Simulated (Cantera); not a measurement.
A Cantera script and its output.

```python
import numpy as np
import cantera as ct

gas = ct.Solution("gri30.yaml")
gas.TPX = 1725, 100000, {'C2H4': 1, 'O2': 1.36, 'N2': 15}
reactor = ct.IdealGasReactor(gas, energy="on", clone=False)
net = ct.ReactorNet([reactor])
net.rtol, net.atol = 1e-08, 1e-16
show = ['C2H4', 'O2', 'HO2', 'NO2', 'CH2O']
times = np.geomspace(2e-06, 4, 14)

steps = ct.SolutionArray(gas, extra=["t"])
rows = []
print(f"{'t/s':>10s}{'T/K':>9s}{'P/Pa':>11s}" + "".join(f"{s:>11s}" for s in show))
for t in times:
    while net.time < t:
        t_next = net.step()
        steps.append(gas.state, t=t_next)
    rows.append([np.interp(t, steps.t, y) for y in (steps.T, steps.P, *steps(*show).X.T)])
    print(f"{t:10.3e}{rows[-1][0]:9.1f}{rows[-1][1]:11.4g}" + "".join(f"{x:11.3e}" for x in rows[-1][2:]))
rate = np.gradient(steps.T, steps.t)
print("integrator steps:", len(steps.t))
if steps.T.max() > steps.T[0] + 200:
    print(f"time of steepest temperature rise: {steps.t[rate.argmax()]:.4e} s")
gas.TPX = 1725, 100000, {'C2H4': 1, 'O2': 1.36, 'N2': 15}
gas.equilibrate("UV")
print(f"equilibrium (UV): T = {gas.T:.1f} K  " + "  ".join(f"{s} {gas[s].X[0]:.3e}" for s in show))
```

Result:

```
       t/s      T/K       P/Pa       C2H4         O2        HO2        NO2       CH2O
 2.000e-06   1724.8  9.999e+04  5.757e-02  7.834e-02  1.482e-07  1.725e-20  8.317e-08
 6.106e-06   1724.5  9.998e+04  5.748e-02  7.832e-02  4.368e-06  2.621e-17  2.272e-06
 1.864e-05   1801.2  1.063e+05  3.597e-02  6.227e-02  5.736e-04  6.338e-10  1.431e-03
 5.690e-05   2568.0  1.617e+05  4.850e-06  1.718e-05  6.640e-09  1.167e-09  1.041e-05
 1.737e-04   2572.2  1.629e+05  8.849e-07  2.429e-06  1.909e-09  1.542e-09  3.013e-06
 5.303e-04   2564.0   1.63e+05  1.938e-09  2.734e-06  1.989e-09  2.532e-09  7.190e-08
 1.619e-03   2549.1  1.623e+05  5.277e-17  5.376e-06  3.536e-09  2.510e-09  4.653e-09
 4.942e-03   2547.7  1.622e+05  4.318e-18  6.329e-06  4.078e-09  1.293e-09  4.535e-09
 1.509e-02   2548.5  1.623e+05  3.931e-18  6.388e-06  4.117e-09  8.436e-10  4.534e-09
 4.606e-02   2548.5  1.623e+05  3.913e-18  6.392e-06  4.119e-09  8.205e-10  4.533e-09
 1.406e-01   2548.5  1.623e+05  3.913e-18  6.392e-06  4.119e-09  8.205e-10  4.533e-09
 4.292e-01   2548.5  1.623e+05  3.913e-18  6.392e-06  4.119e-09  8.205e-10  4.533e-09
 1.310e+00   2548.5  1.623e+05  3.913e-18  6.392e-06  4.119e-09  8.205e-10  4.533e-09
 4.000e+00   2548.5  1.623e+05  3.913e-18  6.392e-06  4.119e-09  8.205e-10  4.533e-09
integrator steps: 1542
time of steepest temperature rise: 2.6031e-05 s
equilibrium (UV): T = 2548.5 K  C2H4 4.199e-18  O2 6.392e-06  HO2 4.119e-09  NO2 8.205e-10  CH2O 4.533e-09
```

Model: GRI-Mech 3.0 (53 species, 325 reactions), integrated in Cantera. GRI-Mech 3.0 was tuned for natural gas; its chemistry of ethylene as a main component is partial and can be far from experiment.
